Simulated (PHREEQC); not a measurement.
0.05 mol of SiO2(a) (SiO2) is brought to equilibrium with 1 kg of water holding 0.01 mol NaCl, at 20 °C, the pH being set by adding NaOH or HCl. Oxygen is held at 0.21 atm. The system is closed to CO2. Names ending in (a), (am) or -a are amorphous solids. Only these solids could form: SiO2(a).

Base run: PHREEQC, ion-association model, wateq4f.dat. Each further column changes one thing. The table gives dissolved Si (mol/kgw).

| pH | base | temperature from 20 to 50 °C |
|---|---|---|
| 2 | 0.00175 | 0.00299 |
| 2.5 | 0.00176 | 0.00299 |
| 3.5 | 0.00176 | 0.00300 |
| 4 | 0.00176 | 0.00300 |
| 5 | 0.00176 | 0.00300 |
| 5.5 | 0.00176 | 0.00300 |
| 6.5 | 0.00176 | 0.00300 |
| 7 | 0.00176 | 0.00301 |
| 8 | 0.00178 | 0.00310 |
| 8.5 | 0.00183 | 0.00332 |
| 9.5 | 0.00252 | 0.00633 |
| 10 | 0.00419 | 0.0139 |

 Away from 25 °C the constants follow the database's enthalpies or fits; those with neither stay at their 25 °C values.
